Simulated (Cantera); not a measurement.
A freely propagating, adiabatic, planar premixed flame of 8.62 % CH₄, 2.16 % H₂, 21.8 % O₂, 58.9 % N₂, 8.53 % H₂O, unburnt at 525 K and 101000 Pa; mixture-averaged transport, grid criteria slope 0.08 and curve 0.16, no radiation.

Detailed kinetics in Cantera: GRI-Mech 3.0 (53 species, 325 reactions). Burning velocities carry a grid error of a few per cent, more on coarse grids.

x: mole fraction of selected species; z is measured from the peak of heat release.

| z (mm) | T (K) | u (m/s) | x CH₄ | x H₂ | x O₂ | x H₂O₂ | x CH₂O | x C₂H |
|---|---|---|---|---|---|---|---|---|
| -0.928 | 525 | 1.25 | 0.0862 | 0.0216 | 0.218 | 1.07e-8 | ___ | <1e-8 |
| -0.619 | 527 | 1.25 | 0.0861 | 0.0218 | 0.218 | 2.11e-7 | ___ | <1e-8 |
| -0.464 | 532 | 1.26 | 0.0857 | 0.0220 | 0.218 | 9.72e-7 | ___ | <1e-8 |
| -0.309 | 574 | 1.37 | 0.0833 | 0.0225 | 0.215 | 6.89e-6 | ___ | <1e-8 |
| -0.155 | 926 | 2.23 | 0.0629 | 0.0236 | 0.187 | 2.73e-5 | ___ | <1e-8 |
| -0.0773 | 1338 | 3.24 | 0.0360 | 0.0240 | 0.147 | 1.65e-5 | ___ | <1e-8 |
| 0 | 1728 | 4.22 | 0.00920 | 0.0218 | 0.0970 | 2.09e-6 | ___ | 8.86e-8 |
| 0.0773 | 1897 | 4.64 | 0.000780 | 0.0164 | 0.0667 | 7.61e-7 | ___ | 7.03e-8 |
| 0.155 | 1954 | 4.76 | 3.57e-5 | 0.0136 | 0.0557 | 5.89e-7 | ___ | <1e-8 |
| 0.309 | 2025 | 4.89 | 9.74e-8 | 0.0123 | 0.0493 | 4.81e-7 | ___ | <1e-8 |
| 0.619 | 2112 | 5.07 | <1e-8 | 0.0105 | 0.0451 | 3.65e-7 | <1e-8 | <1e-8 |
| 1.24 | 2201 | 5.26 | <1e-8 | 0.00772 | 0.0419 | 2.79e-7 | <1e-8 | <1e-8 |
| 2.47 | 2271 | 5.40 | <1e-8 | 0.00520 | 0.0394 | 2.42e-7 | <1e-8 | <1e-8 |

Problem. Some entries are withheld; supply them.

Solution. 
- -0.928, x CH₂O: 4.66e-8
- -0.619, x CH₂O: 1.35e-6
- -0.464, x CH₂O: 7.46e-6
- -0.309, x CH₂O: 7.76e-5
- -0.155, x CH₂O: 0.000799
- -0.0773, x CH₂O: 0.00118
- 0, x CH₂O: 0.000791
- 0.0773, x CH₂O: 0.000141
- 0.155, x CH₂O: 8.33e-6
- 0.309, x CH₂O: 2.67e-8
